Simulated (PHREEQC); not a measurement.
PHREEQC input (Pitzer model, pitzer.dat):

```
SOLUTION 1
  temp 25
  units mol/kgw
  pH 7 charge
  S(6) 0.0026
  Cl 0.0081
  Li 0.0081
END
```

Output (species under 1e-08 mol/kgw left out):

```
Initial solution 1.

-----------------------------Solution composition------------------------------

	Elements           Molality       Moles

	Cl                8.100e-03   8.100e-03
	Li                8.100e-03   8.100e-03
	S(6)              2.600e-03   2.600e-03

----------------------------Description of solution----------------------------

                                       pH  =   2.385      Charge balance
                                       pe  =   4.000
    Specific Conductance (µS/cm,  25°C)  = 2656
                        Density (g/cm³)  =   0.99745
                               Volume (L)  =   1.00315
                        Activity of water  =   1.000
                 Ionic strength (mol/kgw)  =   1.481e-02
                       Mass of water (kg)  =   1.000e+00
                 Total alkalinity (eq/kg)  =  -5.200e-03
                       Temperature (°C)  =  25.00
                  Electrical balance (eq)  =   2.775e-14
 Percent error, 100*(Cat-|An|)/(Cat+|An|)  =   0.00
                               Iterations  =  15
                         Gamma iterations  =   3
                      Osmotic coefficient  =   0.95197
                         Density of water  =   0.99704
                                  Total H  = 1.110176e+02
                                  Total O  = 5.551662e+01

----------------------------Distribution of species----------------------------

                                                    MacInnes  MacInnes
                                MacInnes       Log       Log       Log    mole V
   Species          Molality    Activity  Molality  Activity     Gamma  cm³/mol

   H+              4.654e-03   4.119e-03    -2.332    -2.385    -0.053      0.00
   H2O             5.551e+01   9.996e-01     1.744    -0.000     0.000     18.07
Cl            8.100e-03
   Cl-             8.100e-03   7.157e-03    -2.092    -2.145    -0.054     18.16
Li            8.100e-03
   Li+             8.100e-03   7.198e-03    -2.092    -2.143    -0.051     -1.33
S(6)          2.600e-03
   SO4-2           2.054e-03   1.224e-03    -2.687    -2.912    -0.225     14.83
   HSO4-           5.462e-04   4.804e-04    -3.263    -3.318    -0.056     40.36

------------------------------Saturation indices-------------------------------

  Phase               SI** log IAP   log K(298 K,   1 atm)

  H2O(g)           -1.50     -0.00    1.50  H2O

**For a gas, SI = log10(fugacity). Fugacity = pressure * phi / 1 atm.
  For ideal gases, phi = 1.
```

Precipitation was switched off in this run. Species that the database lacks are ignored. Rows of some solids may be left out of the saturation table. The pe isn't typed and stays at its default of 4, so the indices of metals, sulfur and redox gases mean little.
